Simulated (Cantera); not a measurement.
A perfectly stirred reactor is fed with 4.10 % C2H4, 20.1 % O2, 75.8 % N2, at 760 Torr; it is adiabatic with a 650 K inlet, and is followed from long to short residence time, starting on the burning branch (τ in s: 0.033, 0.016, 0.0074, 0.0035, 0.0017, 0.0008, 0.00038, 0.00018, 8.7e-05, 4.1e-05).

Detailed kinetics in Cantera: GRI-Mech 3.0 (53 species, 325 reactions). GRI-Mech 3.0 was tuned for natural gas; its chemistry of ethylene as a main component is partial and can be far from experiment.

One state of this run: T (K) = 2060; x C2H4 = 6.59e-6; x O2 = 0.0785; x CH3 = 6.85e-7; x C2H = 1.46e-8; x CH4 = 8.25e-8. x: mole fraction; the columns are a selection and need not sum to one.

### Question
Which value of τ (s) does it belong to?
(A) 0.0017
(B) 4.1e-5
(C) 0.016
(D) 8.7e-5

### Answer
C, 0.016
